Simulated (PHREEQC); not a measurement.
Dissolve 0.0027 mol/kgw HF, 0.0017 mol/kgw NaF, 0.0087 mol/kgw (NH4)2SiF6 and 0.0019 mol/kgw H2SO4 at 25 °C. Closed to the air; pH follows from the charge balance.

Equilibrium calculation in PHREEQC: ion-association model, phreeqc.dat.

Give the saturation index SI = log(IAP/K) of Quartz (SiO2), SiO2(a) (SiO2), before anything precipitates. Which could form?

Quartz -0.11; SiO2(a) -1.37. All of them are undersaturated. (pH 2.60.)

SiF6-2 is the database's only silicon fluoride.
